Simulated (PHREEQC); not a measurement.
Part of a PHREEQC output (ion-association model, phreeqc.dat) (species under 1e-09 mol/kgw left out):

```
Initial solution 1.

-----------------------------Solution composition------------------------------

	Elements           Molality       Moles

	F                 2.026e-01   2.026e-01
	N(-3)             6.400e-02   6.400e-02
	P                 7.000e-03   7.000e-03
	S(6)              5.400e-05   5.400e-05
	Si                3.200e-02   3.200e-02

----------------------------Description of solution----------------------------

                                       pH  =   2.316      Charge balance
                                       pe  =   4.000
    Specific Conductance (µS/cm,  35°C)  = 7227
                        Density (g/cm³)  =   0.99764
                               Volume (L)  =   1.00899
                        Activity of water  =   0.998
                 Ionic strength (mol/kgw)  =   1.019e-01
                       Mass of water (kg)  =   1.000e+00
                 Total alkalinity (eq/kg)  =  -1.457e-01
                       Temperature (°C)  =  35.00
                  Electrical balance (eq)  =   7.355e-16
 Percent error, 100*(Cat-|An|)/(Cat+|An|)  =   0.00
                               Iterations  =  16
                                  Total H  = 1.113003e+02
                                  Total O  = 5.553452e+01

----------------------------Distribution of species----------------------------

                                               Log       Log       Log    mole V
   Species          Molality    Activity  Molality  Activity     Gamma  cm³/mol

   H+              5.880e-03   4.834e-03    -2.231    -2.316    -0.085      0.00
   H2O             5.551e+01   9.980e-01     1.744    -0.001     0.000     18.12
F             2.026e-01
   SiF6-2          3.198e-02   1.177e-02    -1.495    -1.929    -0.434     44.18
   HF              9.192e-03   9.410e-03    -2.037    -2.026     0.010     12.90
   F-              1.427e-03   1.080e-03    -2.845    -2.967    -0.121     -1.00
   HF2-            5.362e-05   4.165e-05    -4.271    -4.380    -0.110     22.70
N(-3)         6.400e-02
   NH4+            6.399e-02   4.731e-02    -1.194    -1.325    -0.131     18.41
   NH4SO4-         9.884e-06   7.677e-06    -5.005    -5.115    -0.110     40.63
   NH3             1.078e-08   1.104e-08    -7.967    -7.957     0.010     24.72
P             7.000e-03
   H2PO4-          4.343e-03   3.405e-03    -2.362    -2.468    -0.106     33.39
   H3PO4           2.657e-03   2.720e-03    -2.576    -2.565     0.010     47.88
   HPO4-2          1.255e-07   4.617e-08    -6.901    -7.336    -0.434      7.50
S(6)          5.400e-05
   SO4-2           3.455e-05   1.260e-05    -4.462    -4.900    -0.438     16.67
   NH4SO4-         9.884e-06   7.677e-06    -5.005    -5.115    -0.110     40.63
   HSO4-           9.562e-06   7.427e-06    -5.019    -5.129    -0.110     41.10
Si            3.200e-02
   SiF6-2          3.198e-02   1.177e-02    -1.495    -1.929    -0.434     44.18
   H4SiO4          2.115e-05   2.166e-05    -4.675    -4.664     0.010     51.34

------------------------------Saturation indices-------------------------------

  Phase               SI** log IAP   log K(308 K,   1 atm)

  Chalcedony       -1.22     -4.66   -3.44  SiO2
  H2(g)           -12.70    -15.82   -3.12  H2
  H2O(g)           -1.26     -0.00    1.26  H2O
  NH3(g)           -9.55     -7.96    1.60  NH3
  O2(g)           -54.66    -57.61   -2.96  O2
  Quartz           -0.82     -4.66   -3.84  SiO2
  SiO2(a)          -2.03     -4.66   -2.63  SiO2

**For a gas, SI = log10(fugacity). Fugacity = pressure * phi / 1 atm.
  For ideal gases, phi = 1.
```

What share of the F does its main species hold, and what mean charge does dissolved F carry?

SiF6-2 holds 95 % of the F; over all its species the charge per F is -0.32.

Precipitation was switched off in this run. SiF6-2 is the database's only silicon fluoride. Rows of some solids may be left out of the saturation table. The pe isn't typed and stays at its default of 4, so the indices of metals, sulfur and redox gases mean little. The printed conductance leaves out ions that have no diffusion coefficient in the database. Solids whose constants lack an enthalpy keep their 25 °C log K in the table.
